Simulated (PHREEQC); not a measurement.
Ca(OH)2 is added in steps, without added water, to 1 kg of water holding 0.006 mol HF, 0.00038 mol NH4HF2, 2.6e-05 mol H4SiO4 and 0.0017 mol HCl, at 25 °C. Oxygen is held at 0.21 atm. CO2 from the air is kept out. Precipitation was switched off in this run.

Base run: PHREEQC, ion-association model, wateq4f.dat. Each further column changes one thing. The table gives H4SiO4 (mol/kgw).

| Ca(OH)2 added (mol) | base | all activity coefficients set to 1 | Debye-Hückel limiting law | Davies equation for every ion | metal-ligand complexes left out |
|---|---|---|---|---|---|
| 0 | 6.29e-8 | 7.59e-8 | 6.18e-8 | 6.24e-8 | 6.29e-8 |
| 0.0007667 | 4.96e-8 | … | 4.87e-8 | 4.92e-8 | 4.92e-8 |
| 0.001533 | 5.24e-8 | … | 5.15e-8 | 5.20e-8 | 5.13e-8 |
| 0.0023 | 9.55e-8 | … | 9.41e-8 | 9.48e-8 | 9.26e-8 |
| 0.003067 | 5.05e-7 | … | 4.97e-7 | 5.01e-7 | 4.85e-7 |
| 0.003833 | 2.17e-5 | … | 2.16e-5 | 2.17e-5 | 2.15e-5 |
| 0.0046 | 2.30e-6 | … | 2.29e-6 | 2.29e-6 | 2.30e-6 |

Problem. Fill in the missing entries.

Solution. 
- 0.0007667, all activity coefficients set to 1: 5.86e-8
- 0.001533, all activity coefficients set to 1: 6.03e-8
- 0.0023, all activity coefficients set to 1: 1.09e-7
- 0.003067, all activity coefficients set to 1: 5.79e-7
- 0.003833, all activity coefficients set to 1: 2.22e-5
- 0.0046, all activity coefficients set to 1: 2.35e-6

In at least one series the solution becomes supersaturated in solids that the run did not let form, among them Fluorite. SiF6-2 is the database's only silicon fluoride.
